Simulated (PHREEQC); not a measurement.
PHREEQC input (ion-association model, wateq4f.dat):

```
SOLUTION 1
  temp 25
  units mol/kgw
  pH 7 charge
  Cl 0.0134
  Cu(2) 0.0067
  B 0.0014
  F 0.0056
  S(6) 0.02
  Na 0.04
  C(4) 1 CO2(g) -3.4
END
```

Output (species under 1e-12 mol/kgw left out):

```
Initial solution 1.

-----------------------------Solution composition------------------------------

	Elements           Molality       Moles

	B                 1.400e-03   1.400e-03
	C(4)              1.336e-05   1.336e-05  Equilibrium with CO2(g)
	Cl                1.340e-02   1.340e-02
	Cu(2)             6.700e-03   6.700e-03
	F                 5.600e-03   5.600e-03
	Na                4.000e-02   4.000e-02
	S(6)              2.000e-02   2.000e-02

----------------------------Description of solution----------------------------

                                       pH  =   2.966      Charge balance
                                       pe  =   4.000
                        Activity of water  =   0.999
                 Ionic strength (mol/kgw)  =   6.807e-02
                       Mass of water (kg)  =   1.000e+00
                 Total alkalinity (eq/kg)  =  -5.600e-03
                       Total CO2 (mol/kg)  =   1.336e-05
                       Temperature (°C)  =  25.00
                  Electrical balance (eq)  =   1.110e-15
 Percent error, 100*(Cat-|An|)/(Cat+|An|)  =   0.00
                               Iterations  =  19
                                  Total H  = 1.110191e+02
                                  Total O  = 5.558886e+01

----------------------------Distribution of species----------------------------

                                               Log       Log       Log    mole V
   Species          Molality    Activity  Molality  Activity     Gamma  cm³/mol

   H+              1.286e-03   1.082e-03    -2.891    -2.966    -0.075      0.00
   OH-             1.169e-11   9.239e-12   -10.932   -11.034    -0.102     (0)
   H2O             5.551e+01   9.986e-01     1.744    -0.001     0.000     18.07
B             1.400e-03
   H3BO3           7.985e-04   8.111e-04    -3.098    -3.091     0.007     (0)
   BF4-            4.487e-04   3.486e-04    -3.348    -3.458    -0.110     (0)
   BF3OH-          8.809e-05   6.844e-05    -4.055    -4.165    -0.110     (0)
   BF2(OH)2-       6.425e-05   4.992e-05    -4.192    -4.302    -0.110     (0)
   BF(OH)3-        4.796e-07   3.726e-07    -6.319    -6.429    -0.110     (0)
   H2BO3-          5.551e-10   4.313e-10    -9.256    -9.365    -0.110     (0)
C(4)          1.336e-05
   CO2             1.334e-05   1.355e-05    -4.875    -4.868     0.007     (0)
   HCO3-           6.860e-09   5.563e-09    -8.164    -8.255    -0.091     (0)
   CuHCO3+         6.427e-09   5.163e-09    -8.192    -8.287    -0.095     (0)
   NaHCO3          9.606e-11   9.757e-11   -10.017   -10.011     0.007     (0)
   CuCO3           2.361e-12   2.398e-12   -11.627   -11.620     0.007     (0)
Cl            1.340e-02
   Cl-             1.333e-02   1.056e-02    -1.875    -1.976    -0.101     (0)
   CuCl+           6.611e-05   5.262e-05    -4.180    -4.279    -0.099     (0)
   CuCl2           2.937e-07   2.984e-07    -6.532    -6.525     0.007     (0)
   CuCl3-          1.404e-11   1.118e-11   -10.853   -10.952    -0.099     (0)
Cu(2)         6.700e-03
   Cu+2            4.160e-03   1.852e-03    -2.381    -2.732    -0.352     (0)
   CuSO4           2.425e-03   2.464e-03    -2.615    -2.608     0.007     (0)
   CuCl+           6.611e-05   5.262e-05    -4.180    -4.279    -0.099     (0)
   CuF+            4.840e-05   3.888e-05    -4.315    -4.410    -0.095     (0)
   CuCl2           2.937e-07   2.984e-07    -6.532    -6.525     0.007     (0)
   CuOH+           2.147e-08   1.709e-08    -7.668    -7.767    -0.099     (0)
   CuHCO3+         6.427e-09   5.163e-09    -8.192    -8.287    -0.095     (0)
   Cu2(OH)2+2      3.069e-10   1.278e-10    -9.513    -9.893    -0.380     (0)
   Cu(OH)2         3.244e-11   3.295e-11   -10.489   -10.482     0.007     (0)
   CuCl3-          1.404e-11   1.118e-11   -10.853   -10.952    -0.099     (0)
   CuCO3           2.361e-12   2.398e-12   -11.627   -11.620     0.007     (0)
F             5.600e-03
   HF              1.843e-03   1.873e-03    -2.734    -2.728     0.007     (0)
   F-              1.461e-03   1.154e-03    -2.835    -2.938    -0.102     (0)
   BF4-            4.487e-04   3.486e-04    -3.348    -3.458    -0.110     (0)
   BF3OH-          8.809e-05   6.844e-05    -4.055    -4.165    -0.110     (0)
   BF2(OH)2-       6.425e-05   4.992e-05    -4.192    -4.302    -0.110     (0)
   CuF+            4.840e-05   3.888e-05    -4.315    -4.410    -0.095     (0)
   NaF             2.039e-05   2.071e-05    -4.691    -4.684     0.007     (0)
   HF2-            1.049e-05   8.291e-06    -4.979    -5.081    -0.102     (0)
   H2F2            8.996e-06   9.138e-06    -5.046    -5.039     0.007     (0)
   BF(OH)3-        4.796e-07   3.726e-07    -6.319    -6.429    -0.110     (0)
Na            4.000e-02
   Na+             3.872e-02   3.119e-02    -1.412    -1.506    -0.094     (0)
   NaSO4-          1.256e-03   1.019e-03    -2.901    -2.992    -0.091     (0)
   NaF             2.039e-05   2.071e-05    -4.691    -4.684     0.007     (0)
   NaHCO3          9.606e-11   9.757e-11   -10.017   -10.011     0.007     (0)
S(6)          2.000e-02
   SO4-2           1.546e-02   6.516e-03    -1.811    -2.186    -0.375     (0)
   CuSO4           2.425e-03   2.464e-03    -2.615    -2.608     0.007     (0)
   NaSO4-          1.256e-03   1.019e-03    -2.901    -2.992    -0.091     (0)
   HSO4-           8.551e-04   6.855e-04    -3.068    -3.164    -0.096     (0)

------------------------------Saturation indices-------------------------------

  Phase               SI** log IAP   log K(298 K,   1 atm)

  Antlerite        -6.81      1.48    8.29  Cu3(OH)4SO4
  Atacamite        -5.89      1.45    7.34  Cu2(OH)3Cl
  Azurite         -16.59    -12.84    3.75  Cu3(OH)2(CO3)2
  Brochantite     -10.66      4.68   15.34  Cu4(OH)6SO4
  Chalcanthite     -2.28     -4.92   -2.64  CuSO4:5H2O
  CO2(g)           -3.40     -4.87   -1.47  CO2
  Cu(OH)2          -5.44      3.20    8.64  Cu(OH)2
  CuCO3            -8.72    -18.35   -9.63  CuCO3
  CuF2             -7.99     -8.61   -0.62  CuF2
  CuF2:2H2O        -4.06     -8.61   -4.55  CuF2:2H2O
  CuOCuSO4        -13.25     -1.72   11.53  CuO:CuSO4
  CuSO4            -7.93     -4.92    3.01  CuSO4
  H2(g)           -13.93    -17.08   -3.15  H2
  H2O(g)           -1.51     -0.00    1.51  H2O
  Halite           -5.06     -3.48    1.58  NaCl
  Langite         -12.12      4.67   16.79  Cu4(OH)6SO4:H2O
  Malachite        -9.97     -4.82    5.15  Cu2(OH)2CO3
  Melanothallite  -10.42     -6.69    3.73  CuCl2
  Mirabilite       -4.09     -5.20   -1.11  Na2SO4:10H2O
  Nahcolite        -9.21     -9.76   -0.55  NaHCO3
  Natron          -17.32    -18.64   -1.31  Na2CO3:10H2O
  O2(g)           -55.33    -58.22   -2.89  O2
  Tenorite         -4.42      3.20    7.62  CuO
  Thenardite       -5.02     -5.20   -0.18  Na2SO4
  Thermonatrite   -18.76    -18.63    0.12  Na2CO3:H2O
  Trona           -27.60    -28.39   -0.80  NaHCO3:Na2CO3:2H2O

**For a gas, SI = log10(fugacity). Fugacity = pressure * phi / 1 atm.
  For ideal gases, phi = 1.
```

Precipitation was switched off in this run. Complexes and solids missing from the database can't appear. Real BF4- forms and hydrolyses slowly; the run takes it at equilibrium. Rows of some solids may be left out of the saturation table. The pe isn't typed and stays at its default of 4, so the indices of metals, sulfur and redox gases mean little.
